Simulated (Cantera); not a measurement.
Source: NASA polynomial tables (part measured, part estimated), evaluated in Cantera. Values are per mole of reaction as written; species without (g) are pure solids or liquids, kept so even where they would boil at 1 bar.

N2O(g) + Hg(g) → 2 N(g) + HgO, with ΔH° = 711.6 kJ and ΔS° = -17.9 J/K at 300 K.

**Question.** How far is the shortcut ΔG° ≈ ΔH°(300 K) − T·ΔS°(300 K) from the full temperature-dependent value at 548, 623, 698, 773 K?

**Answer.** 
```tsv
T (K)	shortcut (kJ)	full (kJ)	difference (kJ)	difference in log10 K
548	721.5	719.3	2.2	-0.21
623	722.8	719.3	3.5	-0.29
698	724.2	719.1	5.0	-0.38
773	725.5	718.7	6.8	-0.46
```
The shortcut ignores the heat-capacity change of the reaction.
